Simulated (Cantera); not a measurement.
A perfectly stirred reactor is fed with C2H4 : O2 : N2 = 1 : 1.88 : 7.05 (molar parts), equivalence ratio 1.6, at 0.290 bar; it is adiabatic with a 375 K inlet, and is followed from long to short residence time, starting on the burning branch (τ in s: 0.08, 0.042, 0.022, 0.012, 0.0061, 0.0032, 0.0017, 0.00089, 0.00047, 0.00025, 0.00013, 6.8e-05, 3.6e-05).

Cantera simulation using GRI-Mech 3.0 (53 species, 325 reactions); the numbers are that mechanism's predictions, not measurements. GRI-Mech 3.0 was tuned for natural gas; its chemistry of ethylene as a main component is partial and can be far from experiment.

**Question.** What does this change do: 0.39 parts H2O added?

**Answer.** 
```csv
quantity,before,after
"blow-out, bracketed by the residence times tried","burning at 0.250 ms, out at 0.130 ms","burning at 0.250 ms, out at 0.130 ms"
x(C2H4) at τ = 80.0 ms,4.75e-6,5.64e-6
x(O2) at τ = 80.0 ms,0.000153,0.000158
x(CH2) at τ = 80.0 ms,1.11e-6,1.07e-6
x(NO) at τ = 80.0 ms,0.000299,0.000254
x(CH4) at τ = 80.0 ms,3.99e-6,5.32e-6
x(C2H4) at τ = 1.70 ms,0.000155,0.000176
x(O2) at τ = 1.70 ms,0.00207,0.00223
x(CH2) at τ = 1.70 ms,2.34e-5,2.17e-5
x(NO) at τ = 1.70 ms,0.000249,0.000196
x(CH4) at τ = 1.70 ms,3.91e-5,4.69e-5
```
